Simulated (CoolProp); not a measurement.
A single-stage vapour-compression cycle with the fluid: evaporating at 271.15 K (dew point), condensing at 300.15 K (bubble point), superheat 5 K, subcooling 5 K, compressor efficiency 0.9, no pressure losses. The same conditions are run with several fluids, on thermodynamics alone (safety and materials aside).

The numbers come from the reference Helmholtz-energy equation of state of each fluid (R365MFC: Lemmon 2016; R142b: Lemmon 2006; R125: Lemmon 2005; R1234ze(E): Thol 2016; R115: Lemmon 2016; R407C: Lemmon 2003) in CoolProp. Blends and air are pseudo-pure fits.

| fluid | cooling COP | pressure ratio | discharge temperature (K) | refrigerating effect (kJ/kg) | volumetric capacity (kJ/m³) |
|---|---|---|---|---|---|
| R365MFC | 7.83 | 3.69 | 301.3 | 179 | 195 |
| R142b | 7.79 | 2.68 | 310.8 | 193 | 1190 |
| R125 | 7.12 | 2.31 | 307.4 | 108 | 4120 |
| R1234ze(E) | 7.64 | 2.63 | 306.1 | 158 | 1680 |
| R115 | 7.24 | 2.30 | 301.9 | 87.8 | 2740 |
| R407C | 6.09 | 2.92 | 323.5 | 181 | 3240 |
